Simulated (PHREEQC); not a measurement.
**Acid mine or pickling water: an equilibrium model**

Model water analysis in mmol/kgw, 87 °C, pH 3.28, pe 12.1: Na 21.4; K 1.58; Ca 1.6; Mg 2.74; Cl 10.5; S(6) 13; N(5) 0.176; Ba 0.0117; Cu(2) 0.524.

Valence states are taken as typed.

Computed with PHREEQC (ion-association model, phreeqc.dat).

The ionic strength is 0.0402 mol/kgw, the specific conductance is 8790 µS/cm and the total alkalinity is -1.86 meq/kg. The charge-balance error comes out as -3.6 %.

```tsv
species	molality	activity	log γ
Na+	0.0208	0.0170	-0.088
Cl-	0.0104	0.00844	-0.093
SO4-2	0.00874	0.00391	-0.349
MgSO4	0.00168	0.00170	0.004
K+	0.00148	0.00120	-0.093
HSO4-	0.00123	0.00100	-0.090
Ca+2	0.00109	0.000497	-0.341
Mg+2	0.00106	0.000494	-0.331
H+	0.000620	0.000525	-0.072
NaSO4-	0.000562	0.000462	-0.085
CaSO4	0.000504	0.000508	0.004
Cu+2	0.000310	0.000145	-0.331
NO3-	0.000176	0.000141	-0.097
```

No solid was allowed to form. The solution is supersaturated, for example in Barite, so a real one may precipitate; this is no full list. At this temperature some constants are extrapolated from 25 °C, and those without enthalpy data are left unchanged.
